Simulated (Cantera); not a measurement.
A freely propagating, adiabatic, planar premixed flame of C₂H₆ : O₂ : N₂ = 1 : 2.5 : 9.25 (molar parts), unburnt at 348 K and 0.430 bar; mixture-averaged transport, grid criteria slope 0.08 and curve 0.16, no radiation.

Cantera simulation using GRI-Mech 3.0 (53 species, 325 reactions); the numbers are that mechanism's predictions, not measurements. Burning velocities carry a grid error of a few per cent, more on coarse grids.

Task: What does this change do: O2 2.5 to 1.9 parts?

Result: 
| quantity | before | after |
|---|---|---|
| laminar burning velocity | 44.1 cm/s | 7.59 cm/s |
| thermal thickness | 0.937 mm | 4.14 mm |
| peak x(H₂O₂) | 8.64e-5 | 0.000218 |
| peak x(C₂H₂) | 0.00395 | 0.00847 |
| peak x(HCN) | 3.61e-5 | 2.78e-6 |

Task: What does this change do: 1 parts H2O added?

Result: 
```tsv
quantity	before	after
laminar burning velocity	44.1 cm/s	33.9 cm/s
thermal thickness	0.937 mm	1.18 mm
peak x(H₂O₂)	8.64e-5	0.000103
peak x(C₂H₂)	0.00395	0.00373
peak x(HCN)	3.61e-5	2.41e-5
```
